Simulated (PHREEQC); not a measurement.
Make-up at 25 °C: 0.00065 mol CaSO4, 5.4e-05 mol Na2HPO4 and 1.15e-06 mol H4SiO4 per kg of water. Closed to the air; pH follows from the charge balance.

Computed with PHREEQC (ion-association model, wateq4f.dat).

Task: Give the saturation index SI = log(IAP/K) of Gypsum (CaSO4:2H2O), Quartz (SiO2), SiO2(a) (SiO2), Hydroxyapatite (Ca5(PO4)3OH), Chalcedony (SiO2), before anything precipitates. Which could form?

Result: Gypsum -2.05; Quartz -1.97; SiO2(a) -3.24; Hydroxyapatite +5.78; Chalcedony -2.40. Supersaturated: Hydroxyapatite. (pH 8.12.)

H3PO4, which wateq4f.dat lacks, is added to it with the constant of phreeqc.dat.

A positive SI says that a solid can form, not how fast.
